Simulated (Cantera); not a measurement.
Feed: 1 mol acetone, 0.41 mol H2O, 15 mol N2, 0.39 mol O2, equilibrated at 18.0 mbar.

Method: chemical equilibrium by Gibbs-energy minimisation in Cantera with the NASA 1993 tables (ideal gas, pure condensed phases). Candidate condensed phases: C, C6H6, C7H8, C8H18, H2O; 136 gas species. The feed counts by its element totals alone. Rates play no part. All values below are at 1223 K.

Base state: N2 0.728, H2 0.166, CO 0.106, HCN 3.32e-5 (mole fractions); condensed: C(graphite).

### Question
What changes in the equilibrium state with this change: H2O from 0.41 to 1.3 mol?

### Answer
| species | before | after |
|---|---|---|
| N2 | 0.728 | 0.673 |
| H2 | 0.166 | 0.190 |
| CO | 0.106 | 0.133 |
| CO2 | 2.80e-6 | 0.00116 |
| H2O | 6.36e-6 | 0.00242 |
| HCN | 3.32e-5 | 1.30e-7 |
| C(graphite), mol | 0.809 | 0 |

### Question
What changes in the equilibrium state with this change: acetone replaced by C2H6?

### Answer
| species | before | after |
|---|---|---|
| N2 | 0.728 | 0.765 |
| H2 | 0.166 | 0.174 |
| CO | 0.106 | 0.0607 |
| HCN | 3.32e-5 | 3.49e-5 |
| C(graphite), mol | 0.809 | 0.809 |
